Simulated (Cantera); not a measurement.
**Gas-phase reforming**

An isothermal, constant-pressure homogeneous reactor starts with CH₄ : H₂O : H₂ = 1 : 0.85 : 0.21 (molar parts), at 2073 K and 0.270 bar.

Model: GRI-Mech 3.0 (53 species, 325 reactions), integrated in Cantera.

| t (s) | x CH₄ | x H₂O | x H₂ | x C₂H₄ | x CH₂O | x H₂O₂ |
|---|---|---|---|---|---|---|
| 0.000100 | 0.236 | 0.349 | 0.312 | 0.0218 | 0.000141 | 1.32e-10 |
| 0.000374 | 0.0748 | 0.287 | 0.489 | 0.00220 | 3.93e-5 | 1.01e-10 |
| 0.00140 | 0.0210 | 0.243 | 0.564 | 0.000295 | 1.21e-5 | 9.50e-11 |
| 0.00523 | 0.0118 | 0.173 | 0.624 | 0.000143 | 4.82e-6 | 4.95e-11 |
| 0.0196 | 0.00703 | 0.0838 | 0.693 | 7.15e-5 | 1.22e-6 | 1.07e-11 |
| 0.0731 | 0.00290 | 0.0229 | 0.741 | 3.05e-5 | 1.44e-7 | <1e-12 |
| 0.273 | 0.000785 | 0.00184 | 0.758 | 1.84e-5 | 2.06e-8 | <1e-12 |
| 1.02 | 0.000247 | 1.85e-6 | 0.759 | 1.76e-5 | 1.80e-8 | <1e-12 |
| 3.82 | 0.000246 | 8.59e-7 | 0.759 | 1.76e-5 | 1.80e-8 | <1e-12 |
| 14.3 | 0.000246 | 8.59e-7 | 0.759 | 1.76e-5 | 1.80e-8 | <1e-12 |
| 53.5 | 0.000246 | 8.59e-7 | 0.759 | 1.76e-5 | 1.80e-8 | <1e-12 |
| 200 | 0.000246 | 8.59e-7 | 0.759 | 1.76e-5 | 1.80e-8 | <1e-12 |
x: mole fraction; the columns are a selection and need not sum to one.

Equilibrium at this temperature and pressure: CH₄ 0.000247, H₂O 8.62e-7, H₂ 0.759, C₂H₄ 1.76e-5, CH₂O 1.80e-8, H₂O₂ <1e-12 (gas phase only).
